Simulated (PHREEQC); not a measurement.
Solution (25 °C): 0.029 mol/kgw NH3, 0.00028 mol/kgw H4SiO4 and 0.13 mol/kgw K3PO4. Closed to the air; pH follows from the charge balance.

Computed with PHREEQC (ion-association model, wateq4f.dat).

**Question.** Give the saturation index SI = log(IAP/K) of Quartz (SiO2), Chalcedony (SiO2), SiO2(a) (SiO2), before anything precipitates. Which could form?

**Answer.** Quartz -2.20; Chalcedony -2.63; SiO2(a) -3.47. All of them are undersaturated. (pH 12.15.)

Caution: at this ionic strength the ion-association model is outside its range; a Pitzer model would be the better tool where its parameters exist. H3PO4, which wateq4f.dat lacks, is added to it with the constant of phreeqc.dat.
